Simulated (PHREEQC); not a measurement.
PHREEQC input (ion-association model, phreeqc.dat):

```
SOLUTION 1
  temp 29
  pressure 10
  units mol/kgw
  pH 7 charge
  Cl 0.0028
END
```

Output (species under 1e-10 mol/kgw left out):

```
Initial solution 1.

-----------------------------Solution composition------------------------------

	Elements           Molality       Moles

	Cl                2.800e-03   2.800e-03

----------------------------Description of solution----------------------------

                                       pH  =   2.576      Charge balance
                                       pe  =   4.000
    Specific Conductance (µS/cm,  29°C)  = 1251
                        Density (g/cm³)  =   0.99639
                               Volume (L)  =   1.00372
                        Activity of water  =   1.000
                 Ionic strength (mol/kgw)  =   2.800e-03
                       Mass of water (kg)  =   1.000e+00
                 Total alkalinity (eq/kg)  =  -2.800e-03
                       Temperature (°C)  =  29.00
                           Pressure (atm)  = 10.00
                  Electrical balance (eq)  =   2.193e-18
 Percent error, 100*(Cat-|An|)/(Cat+|An|)  =   0.00
                               Iterations  =   8
                                  Total H  = 1.110152e+02
                                  Total O  = 5.550622e+01

----------------------------Distribution of species----------------------------

                                               Log       Log       Log    mole V
   Species          Molality    Activity  Molality  Activity     Gamma  cm³/mol

   H+              2.800e-03   2.653e-03    -2.553    -2.576    -0.023      0.00
   H2O             5.551e+01   9.999e-01     1.744    -0.000     0.000     18.08
Cl            2.800e-03
   Cl-             2.800e-03   2.640e-03    -2.553    -2.578    -0.026     18.20

------------------------------Saturation indices-------------------------------

  Phase               SI** log IAP   log K(302 K,  10 atm)

  H2(g)           -13.21    -16.32   -3.11  H2
  H2O(g)           -1.40     -0.00    1.40  H2O
  O2(g)           -55.54    -58.47   -2.92  O2

**For a gas, SI = log10(fugacity). Fugacity = pressure * phi / 1 atm.
  For ideal gases, phi = 1.
```

Precipitation was switched off in this run. Rows of some solids may be left out of the saturation table. The pe isn't typed and stays at its default of 4, so the indices of metals, sulfur and redox gases mean little.
